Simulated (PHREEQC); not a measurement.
PHREEQC input (ion-association model, wateq4f.dat):

```
SOLUTION_MASTER_SPECIES
  An  An-  0  An  62.0  # stands for a non-complexing anion
SOLUTION_SPECIES
  An- = An-
    -log_k 0
    -gamma 3.0 0
PHASES
  Fix_H+
    H+ = H+
    -log_k 0
SOLUTION 1
  temp 25
  units mmol/kgw
  pH 7 charge
  Cl 0.24
  Cd 0.12
  Na 300
  An 300
END
SELECTED_OUTPUT 1
  -reset false
  -pH true
  -pe true
  -ionic_strength true
  -water true
  -totals Cd Cl Na
  -molalities Hfo_wOH Hfo_wOH2+ Hfo_wO- Hfo_sOH Hfo_sOH2+ Hfo_sO- Hfo_sOCd+ Hfo_wOCd+
  -saturation_indices Cd(OH)2 CdOHCl Halite
USER_PUNCH 1
  -headings sigma psi
  10 PUNCH EDL("sigma", "Hfo"), EDL("psi", "Hfo")
PRINT
  -reset false
USE solution 1
SURFACE 1
  Hfo_wOH 0.000651685 600 0.29
  Hfo_sOH 1.62921e-05
EQUILIBRIUM_PHASES 1
  Fix_H+ -3 HAn 10
    -force_equality true
  O2(g) -0.68 10
END
# ... the last block is repeated for the other 12 points of pH, with NaOH or the acid as the point needs
```

Selected output (columns that matter, 13 of 13 rows; pH added in front):

```
pH	mu	Cd	Na	m_Hfo_wOH	m_Hfo_wOH2+	m_Hfo_wO-	m_Hfo_sOH	m_Hfo_sOH2+	m_Hfo_sO-	si_Cd(OH)2	si_CdOHCl	si_Halite	sigma	psi
3	0.30197	0.00012	0.3	4.3913e-06	0.00064729	6.8248e-10	1.0978e-07	1.6182e-05	1.7062e-11	-12.121	-8.775	-6.0333	0.36794	0.1255
3.67	0.30096	0.00012	0.3	1.9234e-05	0.00063244	1.3401e-08	4.808e-07	1.5809e-05	3.3498e-10	-10.781	-8.1046	-6.0331	0.35949	0.12441
4.33	0.30072	0.00011996	0.3	6.8924e-05	0.00058257	1.8681e-07	1.7194e-06	1.4533e-05	4.6603e-09	-9.461	-7.4447	-6.033	0.33104	0.12027
5	0.30061	0.0001194	0.3	0.00017538	0.00047482	1.4839e-06	4.2244e-06	1.1437e-05	3.5745e-08	-8.1231	-6.7767	-6.033	0.26915	0.10988
5.67	0.30052	0.00011395	0.3	0.00030518	0.00034008	6.2738e-06	4.8713e-06	5.4284e-06	1.0014e-07	-6.8033	-6.1269	-6.0329	0.19142	0.093051
6.33	0.30042	0.0001038	0.3	0.00040932	0.00022325	1.7192e-05	1.2675e-06	6.913e-07	5.3236e-08	-5.5239	-5.5073	-6.0328	0.12361	0.072364
7	0.30032	8.3931e-05	0.3	0.00046303	0.00013125	3.7421e-05	1.5528e-07	4.4014e-08	1.2549e-08	-4.2762	-4.9294	-6.0325	0.072054	0.049544
7.67	0.30024	3.1231e-05	0.30011	0.00044361	5.8571e-05	7.697e-05	4.1402e-08	5.4664e-09	7.1835e-09	-3.3661	-4.6887	-6.0318	0.039023	0.029538
8.33	0.30024	4.3261e-06	0.30022	0.00039576	2.7901e-05	0.0001286	2.6973e-08	1.9016e-09	8.765e-09	-2.9071	-4.8894	-6.0313	0.0082986	0.0066148
9	0.30028	3.8477e-07	0.3003	0.00034991	1.5319e-05	0.00018309	2.2942e-08	1.0044e-09	1.2005e-08	-2.6298	-5.2821	-6.0312	-0.026714	-0.02078
9.67	0.30037	4.0358e-08	0.30043	0.00028963	7.6661e-06	0.00025068	1.8927e-08	5.0096e-10	1.6381e-08	-2.3277	-5.65	-6.031	-0.06825	-0.047486
10.33	0.30066	9.6052e-09	0.30077	0.00020823	2.9494e-06	0.00033677	1.3603e-08	1.9268e-10	2.2001e-08	-1.9127	-5.8951	-6.0306	-0.1186	-0.070466
11	0.30186	1.3589e-08	0.30202	0.00011398	6.869e-07	0.00043328	7.4465e-09	4.4876e-11	2.8307e-08	-1.28	-5.9325	-6.0291	-0.17338	-0.088146
```

The oxide is taken as insoluble; below pH 4 it would dissolve.
